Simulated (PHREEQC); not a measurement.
A solution holds 0.36 mol MgSO4 and 0.11 mol NaCl per kg of water, at 80 °C. Closed to the air; pH follows from the charge balance.

Model: Pitzer model, pitzer.dat, run in PHREEQC.

### Question
Give the saturation index SI = log(IAP/K) of Mirabilite (Na2SO4:10H2O), Kieserite (MgSO4:H2O), Halite (NaCl), Thenardite (Na2SO4), Hexahydrite (MgSO4:6H2O), before anything precipitates. Which could form?

### Answer
Mirabilite -4.39; Kieserite -1.78; Halite -3.98; Thenardite -3.55; Hexahydrite -1.58. All of them are undersaturated.

At this temperature some constants are extrapolated from 25 °C, and those without enthalpy data are left unchanged.
